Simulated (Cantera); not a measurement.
What does this Cantera script print?

```python
import numpy as np
import cantera as ct

gas_names = [...]  # 136 gases of nasa_gas.yaml made of C, H, N, O
cond_names = """
    C(gr) C6H6(L) C7H8(L) C8H18(L),n-octa H2O(s) H2O(L)
""".split()


# ... load() reads the species with a 1 bar reference pressure and builds the phases ...
atoms = {
    'C2H2': {'C': 2, 'H': 2},
    'O2': {'O': 2},
    'N2': {'N': 2},
}
top_T = {'C(gr)': 4500}  # K; cautious upper limits of use, not melting points


# ... equilibrate(T, P, feed) seeds the gas with the atoms and calls Mixture.equilibrate('TP', solver="vcs", rtol=1e-11, max_steps=5000) ...
results = []
feed = {'C2H2': 1, 'O2': 0.0074, 'N2': 0.5}  # mol
T = 623  # K
P = 133.322  # Pa
mix = equilibrate(T, P, feed)
results.append((T, P, feed, dict(zip(mix.species_names, mix.species_moles))))
x = sorted(zip(gas.X, gas.species_names), reverse=True)
print(f"T = {T:g} K  P = {P:g} Pa  gas = {mix.phase_moles(0):.4g} mol")
print("   x: " + "  ".join(f"{s} {v:.3e}" for v, s in x if v > 1e-05))
print("   condensed (mol): " + ("  ".join(f"{mix.phase(i).name} {mix.phase_moles(i):.4g}"
      for i in range(1, mix.n_phases) if mix.phase_moles(i) > 1e-12) or "none"))
```

It prints:

```
T = 623 K  P = 133.322 Pa  gas = 1.464 mol
   x: H2 6.224e-01  N2 3.415e-01  CH4 2.631e-02  H2O 8.097e-03  CO 1.297e-03  CO2 3.581e-04  NH3 1.086e-05
   condensed (mol): C(gr) 1.959
```

Method: chemical equilibrium by Gibbs-energy minimisation in Cantera with the NASA 1993 tables (ideal gas, pure condensed phases).
